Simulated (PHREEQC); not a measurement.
Solution (25 °C): 7.3 mmol/kgw HF, 0.65 mmol/kgw H2SiF6 and 120 mmol/kgw HBF4. Closed to the air; pH follows from the charge balance.

The numbers come from PHREEQC with the ion-association model, wateq4f.dat.

Give the saturation index SI = log(IAP/K) of SiO2(a) (SiO2), Chalcedony (SiO2), Quartz (SiO2), before anything precipitates. Which could form?

SiO2(a) -3.54; Chalcedony -2.70; Quartz -2.28. All of them are undersaturated. (pH 1.01.)

SiF6-2 is the database's only silicon fluoride. Real BF4- forms and hydrolyses slowly; the run takes it at equilibrium.
